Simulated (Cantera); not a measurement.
What does this Cantera script print?

```python
import numpy as np
import cantera as ct

gas_names = """
    VO2 N2O NO
""".split()
cond_names = """
    VO(s) VO(L)
""".split()


# ... load() reads the species with a 1 bar reference pressure and builds the phases ...
species = {s.name: s for s in load("nasa_gas.yaml", gas_names) + load("nasa_condensed.yaml", cond_names)}
# Each term lists the table entries of one substance; the one whose range holds T is used.
reactions = {
    'VO2(g) + N2O(g) = 2 NO(g) + VO':
        [(-1, ['VO2']), (-1, ['N2O']), (2, ['NO']), (1, ['VO(s)', 'VO(L)'])],
}


def pick(names, T):
    return next(species[n] for n in names if species[n].thermo.min_temp <= T <= species[n].thermo.max_temp)


results = []
for label, terms in reactions.items():
    print(label)
    print("     T/K   dH/kJ  dS/(J/K)   dG/kJ   log10 K")
    for T in [1823, 1873, 1923, 1973, 2023, 2073, 2123, 2173, 2223, 2273, 2323]:
        used = [(nu, pick(names, T)) for nu, names in terms]
        dH = sum(nu * s.thermo.h(T) for nu, s in used) / 1e6
        dS = sum(nu * s.thermo.s(T) for nu, s in used) / 1e3
        dG = dH - T * dS / 1e3
        logK = -dG * 1e6 / (ct.gas_constant * T * np.log(10))
        results.append((label, T, dH, dS, dG, logK, [s.name for _, s in used]))
        print(f"{T:8g} {dH:8.1f} {dS:8.1f} {dG:8.1f} {logK:8.2f}")
```

It prints:

```
VO2(g) + N2O(g) = 2 NO(g) + VO
     T/K   dH/kJ  dS/(J/K)   dG/kJ   log10 K
    1823    -67.7      9.7    -85.3     2.44
    1873    -66.3     10.4    -85.8     2.39
    1923    -64.8     11.2    -86.4     2.35
    1973    -63.4     12.0    -86.9     2.30
    2023    -61.8     12.7    -87.6     2.26
    2073     -6.0     39.8    -88.5     2.23
    2123     -5.2     40.2    -90.5     2.23
    2173     -4.3     40.6    -92.5     2.22
    2223     -3.4     41.0    -94.5     2.22
    2273     -2.6     41.4    -96.6     2.22
    2323     -1.7     41.7    -98.7     2.22
```

Cantera with NASA thermochemical tables; ideal gases at 1 bar, condensed phases pure. VO: taken at fixed stoichiometry. Condensed species are held in their standard states even where they would react or evaporate.
